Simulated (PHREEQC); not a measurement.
Part of a PHREEQC output (ion-association model, phreeqc.dat) (species under 1e-09 mol/kgw left out):

```
Initial solution 1.

-----------------------------Solution composition------------------------------

	Elements           Molality       Moles

	C(4)              1.552e-05   1.552e-05  Equilibrium with CO2(g)
	F                 1.340e-01   1.340e-01
	Tma               1.400e-02   1.400e-02

----------------------------Description of solution----------------------------

                                       pH  =   2.216      Charge balance
                                       pe  =   4.000
    Specific Conductance (µS/cm,  20°C)  = 2589
                        Density (g/cm³)  =   1.00048
                               Volume (L)  =   1.00323
                        Activity of water  =   0.997
                 Ionic strength (mol/kgw)  =   2.084e-02
                       Mass of water (kg)  =   1.000e+00
                 Total alkalinity (eq/kg)  =  -1.200e-01
                       Total CO2 (mol/kg)  =   1.552e-05
                       Temperature (°C)  =  20.00
                  Electrical balance (eq)  =  -2.614e-13
 Percent error, 100*(Cat-|An|)/(Cat+|An|)  =  -0.00
                               Iterations  =  15
                                  Total H  = 1.111324e+02
                                  Total O  = 5.550625e+01

----------------------------Distribution of species----------------------------

                                               Log       Log       Log    mole V
   Species          Molality    Activity  Molality  Activity     Gamma  cm³/mol

   H+              6.835e-03   6.075e-03    -2.165    -2.216    -0.051      0.00
   H2O             5.551e+01   9.975e-01     1.744    -0.001     0.000     18.05
C(4)          1.552e-05
   CO2             1.552e-05   1.559e-05    -4.809    -4.807     0.002     34.19
   HCO3-           1.215e-09   1.063e-09    -8.915    -8.974    -0.058     24.43
F             1.340e-01
   HF              1.073e-01   1.078e-01    -0.970    -0.967     0.002     12.26
   F-              1.494e-02   1.293e-02    -1.826    -1.888    -0.063     -1.28
   HF2-            5.897e-03   5.129e-03    -2.229    -2.290    -0.061     21.91
Tma           1.400e-02
   Tma+            1.400e-02   1.215e-02    -1.854    -1.915    -0.061     (0)

------------------------------Saturation indices-------------------------------

  Phase               SI** log IAP   log K(293 K,   1 atm)

  CO2(g)           -3.40     -4.81   -1.41  CO2	 Pressure   0.0 atm, phi 1.000
  H2(g)           -12.47    -15.56   -3.09  H2
  H2O(g)           -1.63     -0.00    1.63  H2O
  O2(g)           -60.05    -62.90   -2.85  O2

**For a gas, SI = log10(fugacity). Fugacity = pressure * phi / 1 atm.
  For ideal gases, phi = 1.
```

Problem. What share of the F does its main species hold, and what mean charge does dissolved F carry?

Solution. HF holds 80 % of the F; over all its species the charge per F is -0.16.

No solid was allowed to form. (CH3)4N+ isn't in the database: it is added as a free cation with an ion size of 4 Å. Rows of some solids may be left out of the saturation table. The pe isn't typed and stays at its default of 4, so the indices of metals, sulfur and redox gases mean little. The printed conductance leaves out ions that have no diffusion coefficient in the database.
